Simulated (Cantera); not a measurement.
Cantera run, input and output.

```python
import numpy as np
import cantera as ct

gas = ct.Solution("gri30.yaml")


def delay(T, t_max=10):
    gas.TPX = T, 35000, {'C2H4': 1, 'O2': 1.6, 'N2': 8.06}
    reactor = ct.IdealGasConstPressureReactor(gas, clone=False)
    net = ct.ReactorNet([reactor])
    net.rtol, net.atol = 1e-8, 1e-16
    while net.time < t_max:
        t_old, T_old = net.time, reactor.T
        net.step()
        if reactor.T > T + 400:  # ignition: a rise of 400 K
            return t_old + (T + 400 - T_old) / (reactor.T - T_old) * (net.time - t_old)
    return np.nan


taus = []
for T in [1200, 1250, 1300, 1350, 1400, 1450, 1500, 1550, 1600, 1650]:
    taus.append(delay(T))
    print(f"T0 = {T:6g} K   tau = {taus[-1]:.4e} s")
```

It prints:

```
T0 =   1200 K   tau = 6.7123e-04 s
T0 =   1250 K   tau = 3.7181e-04 s
T0 =   1300 K   tau = 2.4518e-04 s
T0 =   1350 K   tau = 1.7697e-04 s
T0 =   1400 K   tau = 1.3501e-04 s
T0 =   1450 K   tau = 1.0700e-04 s
T0 =   1500 K   tau = 8.7223e-05 s
T0 =   1550 K   tau = 7.2674e-05 s
T0 =   1600 K   tau = 6.1613e-05 s
T0 =   1650 K   tau = 5.2973e-05 s
```

Model: GRI-Mech 3.0 (53 species, 325 reactions), integrated in Cantera. GRI-Mech 3.0 was tuned for natural gas; its chemistry of ethylene as a main component is partial and can be far from experiment. Where the delays flatten at high temperature, the 400 K rule measures the pace of heat release, not the induction time.
